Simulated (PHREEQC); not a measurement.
Ca(OH)2 is added in steps, without added water, to 1 kg of water holding 0.054 mol/kgw HNO3 and 0.00011 mol/kgw Al(NO3)3, at 90 °C. O2 is buffered at 0.21 atm. CO2 from the air is kept out. The run lets Portlandite, Boehmite precipitate or redissolve, and no other solid.

Base run: PHREEQC, ion-association model, wateq4f.dat. Each further column changes one thing. The table gives pH.

```tsv
Ca(OH)2 added (mol)	base	database phreeqc.dat	Debye-Hückel limiting law	metal-ligand complexes left out	Davies equation for every ion
0	1.35	1.35	1.40	1.35	1.37
0.0033	1.41	1.41	1.47	1.41	1.43
0.005775	1.45	1.45	1.52	1.45	1.48
0.009075	1.53	1.53	1.59	1.53	1.55
0.01238	1.62	1.62	1.69	1.62	1.64
0.01485	1.70	1.70	1.77	1.70	1.72
0.01815	1.84	1.84	1.91	1.84	1.86
0.02063	1.98	1.98	2.06	1.98	2.01
0.02392	2.30	2.30	2.38	2.30	2.33
0.02722	8.04	…	8.00	8.04	8.05
0.0297	10.00	…	9.95	10.00	10.01
0.033	10.34	…	10.31	10.34	10.35
```

Q: What belongs in the gaps?

A: 
- 0.02722, database phreeqc.dat: 7.30
- 0.0297, database phreeqc.dat: 9.97
- 0.033, database phreeqc.dat: 10.33

Away from 25 °C the constants follow the database's enthalpies or fits; those with neither stay at their 25 °C values. phreeqc.dat and wateq4f.dat share most of their constants, so their agreement is no independent check. Solids allowed in the column 'database phreeqc.dat': Al(OH)3(a).
